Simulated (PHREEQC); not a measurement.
Consider water at 25 °C with 0.0049 mol KHCO3, 7.8e-05 mol Na2B4O7 and 0.082 mol KCl per kg of water. Closed to the air; pH follows from the charge balance.

Model: ion-association model, wateq4f.dat, run in PHREEQC.

Each row changes one thing in this solution. Precipitation was switched off in this run.

| case | pH | ionic strength (mol/kgw) | HCO3- (mol/kgw) | H3BO3 (mol/kgw) | CO3-2 (mol/kgw) | H2BO3- (mol/kgw) | SI of Nahcolite (NaHCO3) | SI of Halite (NaCl) |
|---|---|---|---|---|---|---|---|---|
| as made | 8.45 | 0.0872 | 0.00475 | 0.000256 | 0.000125 | 5.64e-5 | -5.78 | -6.69 |
| 0.16 mol/kgw Na2HPO4 added | 8.81 | 0.522 | 0.00381 | 0.000183 | 0.000349 | 0.000129 | -2.70 | [?] |
| Na2B4O7 from 7.8e-05 to 1.56e-05 mol/kgw | 8.22 | 0.0870 | 0.00478 | 5.53e-5 | [?] | [?] | -6.48 | -7.39 |
| temperature from 25 to 55 °C | 8.25 | 0.0872 | 0.00474 | 0.000254 | 0.000120 | 5.84e-5 | -6.05 | -6.76 |
| temperature from 25 to 35 °C | 8.37 | 0.0872 | 0.00474 | 0.000256 | 0.000125 | 5.62e-5 | -5.88 | -6.72 |
| temperature from 25 to 75 °C | 8.16 | 0.0872 | 0.00474 | 0.000249 | 0.000108 | 6.26e-5 | -6.20 | [?] |
| 0.023 mol/kgw Al2(SO4)3 added | 4.99 | 0.187 | 0.000279 | 0.000312 | 3.04e-9 | 2.67e-8 | -7.08 | -6.76 |
| 0.0034 mol/kgw CsOH added | 10.24 | 0.0935 | 0.00186 | 2.14e-5 | 0.00304 | 0.000291 | -6.20 | -6.70 |

### Question
Some entries are withheld; supply them.

### Answer

- 0.16 mol/kgw Na2HPO4 added, SI of Halite (NaCl): -3.53
- Na2B4O7 from 7.8e-05 to 1.56e-05 mol/kgw, CO3-2 (mol/kgw): 7.30e-5
- Na2B4O7 from 7.8e-05 to 1.56e-05 mol/kgw, H2BO3- (mol/kgw): 7.07e-6
- temperature from 25 to 75 °C, SI of Halite (NaCl): -6.81

Species that the database lacks are ignored. Some of these states are supersaturated (in Basaluminite, Al(OH)3(a), for instance). Constants without temperature data keep their 25 °C values here.
